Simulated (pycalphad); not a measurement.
CALPHAD calculation (pycalphad, COST 507 light-alloy database (1999)), 1 atm. The data set is of 1999 and partly superseded. Amounts are mole fractions of atoms.

Q: Give the equilibrium state of Al-11.83Si-4.91C (at.%) at 1370 K.

A: 
```
T = 1370.00 K, P = 101325 Pa, N = 1 mol of atoms
G = -73309 J/mol, H = 39589 J/mol, S = 82.41 J/(mol K)  (SER reference)
chemical potentials (J/mol): Al -73545, Si -73995, C -67655
phase             fraction      x(Al)      x(Si)       x(C)
LIQUID              0.8878     0.8746     0.1254   1.37e-05
AL8SIC7             0.1122     0.5000     0.0625     0.4375
```

Q: Give the equilibrium state of Al-11.83Si-4.91C (at.%) at 770 K.

A: 
```
T = 770.00 K, P = 101325 Pa, N = 1 mol of atoms
G = -29816 J/mol, H = 8936 J/mol, S = 50.33 J/(mol K)  (SER reference)
chemical potentials (J/mol): Al -28589, Si -20243, C -73700
phase             fraction      x(Al)      x(Si)       x(C)
FCC_A1              0.7893     0.9926     0.0074   1.68e-13
AL4SIC4             0.1105     0.4444     0.1111     0.4444
DIAMOND_A4          0.1002    1.7e-07     1.0000   7.11e-12
```

Database names, with the compositions (at.%) that they take in these runs: AL8SIC7: Al 50 C 44 Si 6; AL4SIC4: Al 44 C 44 Si 11. FCC_A1 is fcc; DIAMOND_A4 is diamond (Si).
